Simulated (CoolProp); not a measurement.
Acetone at 293.15 K and 0.0163 MPa is compressed adiabatically to 0.106 MPa with isentropic efficiency 0.9. Each further row changes one setting.

Model: reference Helmholtz-energy equation of state, Lemmon 2006, in CoolProp. It is a short technical equation, of lower accuracy than the large ones.

```tsv
case	work (kJ/kg)	final temperature (K)	final density (kg/m³)
as stated	94.7	___	___
efficiency 1	___	___	___
efficiency 0.65	___	___	___
```

Q: Some entries are withheld; supply them.

A: 
- as stated, final temperature (K): 365.1
- as stated, final density (kg/m³): 2.10
- efficiency 1, work (kJ/kg): 85.2
- efficiency 1, final temperature (K): 359.1
- efficiency 1, final density (kg/m³): 2.14
- efficiency 0.65, work (kJ/kg): 131
- efficiency 0.65, final temperature (K): 388.0
- efficiency 0.65, final density (kg/m³): 1.96
